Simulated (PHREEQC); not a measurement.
Part of a PHREEQC output (ion-association model, wateq4f.dat) (species under 1e-09 mol/kgw left out):

```
Initial solution 1.

-----------------------------Solution composition------------------------------

	Elements           Molality       Moles

	Na                6.400e-02   6.400e-02
	Ni                2.300e-03   2.300e-03
	S(6)              6.330e-02   6.330e-02

----------------------------Description of solution----------------------------

                                       pH  =   1.639      Charge balance
                                       pe  =   4.000
                        Activity of water  =   0.997
                 Ionic strength (mol/kgw)  =   1.225e-01
                       Mass of water (kg)  =   1.000e+00
                 Total alkalinity (eq/kg)  =  -5.800e-02
                       Temperature (°C)  =  25.00
                  Electrical balance (eq)  =  -2.764e-14
 Percent error, 100*(Cat-|An|)/(Cat+|An|)  =  -0.00
                               Iterations  =   9
                                  Total H  = 1.110704e+02
                                  Total O  = 5.575942e+01

----------------------------Distribution of species----------------------------

                                               Log       Log       Log    mole V
   Species          Molality    Activity  Molality  Activity     Gamma  cm³/mol

   H+              2.809e-02   2.295e-02    -1.551    -1.639    -0.088      0.00
   H2O             5.551e+01   9.974e-01     1.744    -0.001     0.000     18.07
Na            6.400e-02
   Na+             6.090e-02   4.694e-02    -1.215    -1.328    -0.113     (0)
   NaSO4-          3.099e-03   2.405e-03    -2.509    -2.619    -0.110     (0)
Ni            2.300e-03
   Ni+2            1.367e-03   4.807e-04    -2.864    -3.318    -0.454     (0)
   NiSO4           9.314e-04   9.581e-04    -3.031    -3.019     0.012     (0)
   Ni(SO4)2-2      1.496e-06   5.259e-07    -5.825    -6.279    -0.454     (0)
S(6)          6.330e-02
   HSO4-           2.991e-02   2.281e-02    -1.524    -1.642    -0.118     (0)
   SO4-2           2.936e-02   1.022e-02    -1.532    -1.990    -0.458     (0)
   NaSO4-          3.099e-03   2.405e-03    -2.509    -2.619    -0.110     (0)
   NiSO4           9.314e-04   9.581e-04    -3.031    -3.019     0.012     (0)
   Ni(SO4)2-2      1.496e-06   5.259e-07    -5.825    -6.279    -0.454     (0)

------------------------------Saturation indices-------------------------------

  Phase               SI** log IAP   log K(298 K,   1 atm)

  Bunsenite       -12.49     -0.04   12.45  NiO
  H2(g)           -11.28    -14.43   -3.15  H2
  H2O(g)           -1.51     -0.00    1.51  H2O
  Mirabilite       -3.54     -4.66   -1.11  Na2SO4:10H2O
  Morenosite       -2.96     -5.32   -2.36  NiSO4:7H2O
  Ni(OH)2         -10.84     -0.04   10.80  Ni(OH)2
  Ni4(OH)6SO4     -37.43     -5.43   32.00  Ni4(OH)6SO4
  O2(g)           -60.63    -63.53   -2.89  O2
  Retgersite       -3.28     -5.32   -2.04  NiSO4:6H2O
  Thenardite       -4.47     -4.65   -0.18  Na2SO4

**For a gas, SI = log10(fugacity). Fugacity = pressure * phi / 1 atm.
  For ideal gases, phi = 1.
```

Question: What share of the Na does its main species hold, and what mean charge does dissolved Na carry?

Answer: Na+ holds 95 % of the Na; over all its species the charge per Na is 0.90.

This is a speciation only: nothing precipitates in the calculation. Rows of some solids may be left out of the saturation table. The pe isn't typed and stays at its default of 4, so the indices of metals, sulfur and redox gases mean little.
